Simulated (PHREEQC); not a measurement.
Part of a PHREEQC output (ion-association model, wateq4f.dat) (species under 1e-09 mol/kgw left out):

```
Initial solution 1.

-----------------------------Solution composition------------------------------

	Elements           Molality       Moles

	Cl                2.600e-02   2.600e-02
	Li                2.600e-02   2.600e-02
	N(-3)             1.100e-01   1.100e-01
	Na                3.200e-04   3.200e-04
	S(6)              3.200e-04   3.200e-04

----------------------------Description of solution----------------------------

                                       pH  =  11.096      Charge balance
                                       pe  =   4.000
                        Activity of water  =   0.997
                 Ionic strength (mol/kgw)  =   2.839e-02
                       Mass of water (kg)  =   1.000e+00
                 Total alkalinity (eq/kg)  =   1.097e-01
                       Temperature (°C)  =  25.00
                  Electrical balance (eq)  =  -3.511e-16
 Percent error, 100*(Cat-|An|)/(Cat+|An|)  =  -0.00
                               Iterations  =   9
                                  Total H  = 1.113457e+02
                                  Total O  = 5.550897e+01

----------------------------Distribution of species----------------------------

                                               Log       Log       Log    mole V
   Species          Molality    Activity  Molality  Activity     Gamma  cm³/mol

   OH-             1.469e-03   1.245e-03    -2.833    -2.905    -0.072     (0)
   H2O             5.551e+01   9.972e-01     1.744    -0.001     0.000     18.07
Cl            2.600e-02
   Cl-             2.600e-02   2.205e-02    -1.585    -1.657    -0.072     (0)
Li            2.600e-02
   Li+             2.598e-02   2.240e-02    -1.585    -1.650    -0.065     (0)
   LiSO4-          1.824e-05   1.562e-05    -4.739    -4.806    -0.067     (0)
N(-3)         1.100e-01
   NH3             1.082e-01   1.082e-01    -0.966    -0.966     0.000     (0)
   NH4+            1.786e-03   1.523e-03    -2.748    -2.817    -0.069     (0)
   NH4SO4-         3.661e-06   3.135e-06    -5.436    -5.504    -0.067     (0)
Na            3.200e-04
   Na+             3.197e-04   2.733e-04    -3.495    -3.563    -0.068     (0)
   NaSO4-          2.549e-07   2.189e-07    -6.594    -6.660    -0.066     (0)
S(6)          3.200e-04
   SO4-2           2.978e-04   1.598e-04    -3.526    -3.796    -0.270     (0)
   LiSO4-          1.824e-05   1.562e-05    -4.739    -4.806    -0.067     (0)
   NH4SO4-         3.661e-06   3.135e-06    -5.436    -5.504    -0.067     (0)
   NaSO4-          2.549e-07   2.189e-07    -6.594    -6.660    -0.066     (0)

------------------------------Saturation indices-------------------------------

  Phase               SI** log IAP   log K(298 K,   1 atm)

  H2(g)           -30.19    -33.34   -3.15  H2
  H2O(g)           -1.51     -0.00    1.51  H2O
  Halite           -6.80     -5.22    1.58  NaCl
  Mirabilite       -9.82    -10.94   -1.11  Na2SO4:10H2O
  NH3(g)           -2.74     -0.97    1.77  NH3
  O2(g)           -22.81    -25.70   -2.89  O2
  Thenardite      -10.74    -10.92   -0.18  Na2SO4

**For a gas, SI = log10(fugacity). Fugacity = pressure * phi / 1 atm.
  For ideal gases, phi = 1.
```

**Question.** What share of the S does its main species hold, and what mean charge does dissolved S carry?

**Answer.** SO4-2 holds 93 % of the S; over all its species the charge per S is -1.93.

No solid was allowed to form. Complexes and solids missing from the database can't appear. Rows of some solids may be left out of the saturation table. The pe isn't typed and stays at its default of 4, so the indices of metals, sulfur and redox gases mean little.
